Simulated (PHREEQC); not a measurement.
Part of a PHREEQC output (ion-association model, wateq4f.dat) (species under 1e-09 mol/kgw left out):

```
Initial solution 1.

-----------------------------Solution composition------------------------------

	Elements           Molality       Moles

	Cu(2)             1.600e-03   1.600e-03
	S(6)              2.700e-03   2.700e-03

----------------------------Description of solution----------------------------

                                       pH  =   2.765      Charge balance
                                       pe  =   4.000
                        Activity of water  =   1.000
                 Ionic strength (mol/kgw)  =   7.892e-03
                       Mass of water (kg)  =   1.000e+00
                 Total alkalinity (eq/kg)  =  -2.200e-03
                       Temperature (°C)  =  35.00
                  Electrical balance (eq)  =   3.539e-11
 Percent error, 100*(Cat-|An|)/(Cat+|An|)  =   0.00
                               Iterations  =   9
                                  Total H  = 1.110146e+02
                                  Total O  = 5.551702e+01

----------------------------Distribution of species----------------------------

                                               Log       Log       Log    mole V
   Species          Molality    Activity  Molality  Activity     Gamma  cm³/mol

   H+              1.869e-03   1.719e-03    -2.728    -2.765    -0.036      0.00
   H2O             5.551e+01   9.999e-01     1.744    -0.000     0.000     18.12
Cu(2)         1.600e-03
   Cu+2            1.313e-03   9.152e-04    -2.882    -3.038    -0.157     (0)
   CuSO4           2.865e-04   2.870e-04    -3.543    -3.542     0.001     (0)
   CuOH+           5.856e-09   5.325e-09    -8.232    -8.274    -0.041     (0)
S(6)          2.700e-03
   SO4-2           2.083e-03   1.437e-03    -2.681    -2.843    -0.161     (0)
   HSO4-           3.308e-04   3.012e-04    -3.480    -3.521    -0.041     (0)
   CuSO4           2.865e-04   2.870e-04    -3.543    -3.542     0.001     (0)

------------------------------Saturation indices-------------------------------

  Phase               SI** log IAP   log K(308 K,   1 atm)

  Antlerite        -9.19     -0.90    8.29  Cu3(OH)4SO4
  Brochantite     -13.75      1.59   15.34  Cu4(OH)6SO4
  Chalcanthite     -3.28     -5.88   -2.61  CuSO4:5H2O
  Cu(OH)2          -5.79      2.49    8.28  Cu(OH)2
  CuOCuSO4        -14.07     -3.39   10.68  CuO:CuSO4
  CuSO4            -8.46     -5.88    2.58  CuSO4
  H2(g)           -13.53    -16.72   -3.19  H2
  H2O(g)           -1.26     -0.00    1.26  H2O
  Langite         -14.26      1.59   15.85  Cu4(OH)6SO4:H2O
  O2(g)           -52.86    -55.81   -2.96  O2
  Tenorite         -4.77      2.49    7.26  CuO

**For a gas, SI = log10(fugacity). Fugacity = pressure * phi / 1 atm.
  For ideal gases, phi = 1.
```

Q: What share of the S does its main species hold, and what mean charge does dissolved S carry?

A: SO4-2 holds 77 % of the S; over all its species the charge per S is -1.67.

Precipitation was switched off in this run. Rows of some solids may be left out of the saturation table. The pe isn't typed and stays at its default of 4, so the indices of metals, sulfur and redox gases mean little. Solids whose constants lack an enthalpy keep their 25 °C log K in the table.
